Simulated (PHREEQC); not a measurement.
0.037 mol of Pyrite (FeS2) reacts with 1 kg of water holding 0.0041 mol/kgw HCl at 25 °C by the database's rate law, with log area -0.2 (m² per mol), exponents 0.67, 0.5 (O2) and -0.11 (H+). Oxygen alone is held at its pressure in air (log pO2 = -0.68). CO2 from the air is kept out. The run lets Fe(OH)3(a) precipitate or redissolve, and no other solid.

Model: ion-association model, phreeqc.dat, run in PHREEQC.

| time (s) | pH | dissolved Fe (mol/kgw) | dissolved S (mol/kgw) |
|---|---|---|---|
| 500000 | 2.41 | 2.26e-6 | 4.51e-6 |
| 1000000 | 2.41 | 4.51e-6 | 9.02e-6 |
| 1500000 | 2.41 | 6.77e-6 | 1.35e-5 |
| 2000000 | 2.41 | 9.02e-6 | 1.80e-5 |
| 2500000 | 2.41 | 1.13e-5 | 2.26e-5 |
| 3000000 | 2.41 | 1.35e-5 | 2.71e-5 |
| 3500000 | 2.41 | 1.58e-5 | 3.16e-5 |
| 4000000 | 2.41 | 1.80e-5 | 3.61e-5 |
| 4500000 | 2.41 | 2.03e-5 | 4.06e-5 |
| 5000000 | 2.41 | 2.25e-5 | 4.51e-5 |
| 5500000 | 2.41 | 2.48e-5 | 4.96e-5 |
| 6000000 | 2.41 | 2.71e-5 | 5.41e-5 |
| 6500000 | 2.41 | 2.93e-5 | 5.86e-5 |
| 7000000 | 2.41 | 3.16e-5 | 6.31e-5 |
| 7500000 | 2.41 | 3.38e-5 | 6.76e-5 |
| 8000000 | 2.41 | 3.61e-5 | 7.21e-5 |
